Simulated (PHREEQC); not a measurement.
Part of a PHREEQC output (Pitzer model, pitzer.dat) (species under 1e-09 mol/kgw left out):

```
Initial solution 1.

-----------------------------Solution composition------------------------------

	Elements           Molality       Moles

	C(4)              7.200e-03   7.200e-03
	Cl                3.400e-03   3.400e-03
	K                 1.260e-03   1.260e-03
	Na                1.780e-02   1.780e-02
	S(6)              6.300e-04   6.300e-04

----------------------------Description of solution----------------------------

                                       pH  =  10.913      Charge balance
                                       pe  =   4.000
    Specific Conductance (µS/cm,  25°C)  = 2131
                        Density (g/cm³)  =   0.99807
                               Volume (L)  =   1.00303
                        Activity of water  =   0.999
                 Ionic strength (mol/kgw)  =   2.592e-02
                       Mass of water (kg)  =   1.000e+00
                 Total alkalinity (eq/kg)  =   1.440e-02
                       Total CO2 (mol/kg)  =   7.200e-03
                       Temperature (°C)  =  25.00
                  Electrical balance (eq)  =  -2.228e-14
 Percent error, 100*(Cat-|An|)/(Cat+|An|)  =  -0.00
                               Iterations  =  13
                         Gamma iterations  =   3
                      Osmotic coefficient  =   0.92268
                         Density of water  =   0.99704
                                  Total H  = 1.110144e+02
                                  Total O  = 5.553131e+01

----------------------------Distribution of species----------------------------

                                                    MacInnes  MacInnes
                                MacInnes       Log       Log       Log    mole V
   Species          Molality    Activity  Molality  Activity     Gamma  cm³/mol

   OH-             9.686e-04   8.289e-04    -3.014    -3.081    -0.068     -3.96
   H2O             5.551e+01   9.995e-01     1.744    -0.000     0.000     18.07
C(4)          7.200e-03
   CO3-2           6.231e-03   3.361e-03    -2.205    -2.474    -0.268     -3.25
   HCO3-           9.685e-04   8.958e-04    -3.014    -3.048    -0.034     24.91
   CO2             2.393e-08   2.401e-08    -7.621    -7.620     0.001     34.43
Cl            3.400e-03
   Cl-             3.400e-03   2.906e-03    -2.469    -2.537    -0.068     18.20
K             1.260e-03
   K+              1.260e-03   1.073e-03    -2.900    -2.970    -0.070      9.12
Na            1.780e-02
   Na+             1.780e-02   1.521e-02    -1.750    -1.818    -0.068     -1.29
S(6)          6.300e-04
   SO4-2           6.300e-04   3.350e-04    -3.201    -3.475    -0.274     15.03

------------------------------Saturation indices-------------------------------

  Phase               SI** log IAP   log K(298 K,   1 atm)

  Arcanite         -7.53     -9.41   -1.88  K2SO4
  Burkeite        -19.56    -20.33   -0.77  Na6CO3(SO4)2
  CO2(g)           -6.15     -7.62   -1.47  CO2
  Glaserite       -13.87    -17.68   -3.80  NaK3(SO4)2
  H2O(g)           -1.50     -0.00    1.50  H2O
  Halite           -5.94     -4.35    1.58  NaCl
  Kalicinite       -6.42    -16.36   -9.94  KHCO3
  Mirabilite       -5.87     -7.11   -1.24  Na2SO4:10H2O
  Misenite       -102.76   -113.56  -10.81  K8H6(SO4)7
  Nahcolite        -4.46    -15.21  -10.74  NaHCO3
  Natron           -5.29     -6.11   -0.82  Na2CO3:10H2O
  Sylvite          -6.41     -5.51    0.90  KCl
  Thenardite       -6.81     -7.11   -0.30  Na2SO4
  Trona            -9.93    -21.31  -11.38  Na3H(CO3)2:2H2O

**For a gas, SI = log10(fugacity). Fugacity = pressure * phi / 1 atm.
  For ideal gases, phi = 1.
```

Q: What share of the C does its main species hold, and what mean charge does dissolved C carry?

A: CO3-2 holds 87 % of the C; over all its species the charge per C is -1.87.

No solid was allowed to form. Rows of some solids may be left out of the saturation table. The pe isn't typed and stays at its default of 4, so the indices of metals, sulfur and redox gases mean little.
